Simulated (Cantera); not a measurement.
Dilute partial oxidation

An isothermal, constant-pressure homogeneous reactor starts with C2H4 : O2 : N2 : H2 = 0.02 : 0.047 : 1 : 0.077 (molar parts), equivalence ratio 2.1, at 1200 K and 610000 Pa.

Model: GRI-Mech 3.0 (53 species, 325 reactions), integrated in Cantera. GRI-Mech 3.0 was tuned for natural gas; its chemistry of ethylene as a main component is partial and can be far from experiment. The temperature is held fixed by assumption; the heat of reaction is taken as removed at once.

```
t (s)       x C2H4      x O2    x C2H6      x NO       x O
--------  --------  --------  --------  --------  --------
3.00e-6     0.0175    0.0411  7.92e-11    <1e-12  8.80e-11
1.01e-5     0.0175    0.0411  9.09e-10    <1e-12  1.81e-10
3.39e-5     0.0175    0.0411   8.08e-9    <1e-12  4.60e-10
0.000114    0.0175    0.0411   1.55e-7    <1e-12   4.91e-9
0.000382    0.0100    0.0284  0.000309  4.28e-10   1.75e-6
0.00128    0.00307    0.0113  0.000213  8.80e-10   4.95e-7
0.00431    0.00101   0.00400   9.03e-5  9.24e-10   1.05e-7
0.0145    0.000503   0.00123   4.02e-5  7.95e-10   1.33e-8
0.0487    0.000380  0.000334   2.21e-5  6.39e-10   1.21e-9
0.164     0.000345   8.56e-5   1.56e-5  4.95e-10  9.66e-11
0.549     0.000330   1.78e-5   1.29e-5  3.43e-10  8.02e-12
1.85      0.000310   1.07e-6   1.13e-5  1.44e-10    <1e-12
6.20      0.000263  4.48e-10   9.55e-6  9.33e-12    <1e-12
20.8      0.000158    <1e-12   5.73e-6    <1e-12    <1e-12
70.0       3.96e-5    <1e-12   1.45e-6    <1e-12    <1e-12
```
x: mole fraction; the columns are a selection and need not sum to one.

Equilibrium at this temperature and pressure: C2H4 1.43e-12, O2 <1e-12, C2H6 <1e-12, NO 1.32e-12, O <1e-12 (gas phase only).
